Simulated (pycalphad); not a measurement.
CALPHAD calculation (pycalphad, COST 507 light-alloy database (1999)), 1 atm. No gas phase is included, though pure Zn would boil below 1322 K. The database dates from 1999; later assessments differ in places, in temperatures and in the compounds included.

Question: Which phases does Cr-61 at.% Zn hold at 1322 K, with what compositions and amounts?

Answer: bcc with <0.01 at.% Zn and liquid with 89.8 at.% Zn. The lever rule gives (61 − 0.0)/(89.8 − 0.0) = 0.68 of liquid and 0.32 of bcc.

Question: Which phases does Cr-79 at.% Zn hold at 1138 K, with what compositions and amounts?

Answer: bcc with <0.01 at.% Zn and liquid with 95.5 at.% Zn. The lever rule gives (79 − 0.0)/(95.5 − 0.0) = 0.83 of liquid and 0.17 of bcc.

Question: Which phases does Cr-49 at.% Zn hold at 1083 K, with what compositions and amounts?

Answer: bcc with <0.01 at.% Zn and liquid with 96.6 at.% Zn. The lever rule gives (49 − 0.0)/(96.6 − 0.0) = 0.51 of liquid and 0.49 of bcc.

Question: Which phases does Cr-6 at.% Zn hold at 1102 K, with what compositions and amounts?

Answer: bcc with <0.01 at.% Zn and liquid with 96.3 at.% Zn. The lever rule gives (6 − 0.0)/(96.3 − 0.0) = 0.06 of liquid and 0.94 of bcc.
